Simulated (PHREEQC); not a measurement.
PHREEQC input (ion-association model, phreeqc.dat):

```
SOLUTION 1
  temp 20
  units mol/kgw
  pH 7 charge
  Cl 0.26
  K 0.26
END
```

Output (species under 1e-08 mol/kgw left out):

```
Initial solution 1.

-----------------------------Solution composition------------------------------

	Elements           Molality       Moles

	Cl                2.600e-01   2.600e-01
	K                 2.600e-01   2.600e-01

----------------------------Description of solution----------------------------

                                       pH  =   7.054      Charge balance
                                       pe  =   4.000
    Specific Conductance (µS/cm,  20°C)  = 26663
                        Density (g/cm³)  =   1.01033
                               Volume (L)  =   1.00896
                        Activity of water  =   0.991
                 Ionic strength (mol/kgw)  =   2.600e-01
                       Mass of water (kg)  =   1.000e+00
                 Total alkalinity (eq/kg)  =   2.213e-17
                       Temperature (°C)  =  20.00
                  Electrical balance (eq)  =   2.623e-12
 Percent error, 100*(Cat-|An|)/(Cat+|An|)  =   0.00
                               Iterations  =   4
                                  Total H  = 1.110124e+02
                                  Total O  = 5.550622e+01

----------------------------Distribution of species----------------------------

                                               Log       Log       Log    mole V
   Species          Molality    Activity  Molality  Activity     Gamma  cm³/mol

   OH-             1.119e-07   7.690e-08    -6.951    -7.114    -0.163     -3.62
   H+              1.119e-07   8.823e-08    -6.951    -7.054    -0.103      0.00
   H2O             5.551e+01   9.912e-01     1.744    -0.004     0.000     18.05
Cl            2.600e-01
   Cl-             2.600e-01   1.815e-01    -0.585    -0.741    -0.156     18.33
K             2.600e-01
   K+              2.600e-01   1.804e-01    -0.585    -0.744    -0.159      9.22

------------------------------Saturation indices-------------------------------

  Phase               SI** log IAP   log K(293 K,   1 atm)

  H2(g)           -22.15    -25.24   -3.09  H2
  H2O(g)           -1.64     -0.00    1.63  H2O
  O2(g)           -40.70    -43.56   -2.85  O2
  Sylvite          -2.36     -1.48    0.87  KCl

**For a gas, SI = log10(fugacity). Fugacity = pressure * phi / 1 atm.
  For ideal gases, phi = 1.
```

Precipitation was switched off in this run. Complexes and solids missing from the database can't appear. Rows of some solids may be left out of the saturation table. The pe isn't typed and stays at its default of 4, so the indices of metals, sulfur and redox gases mean little.
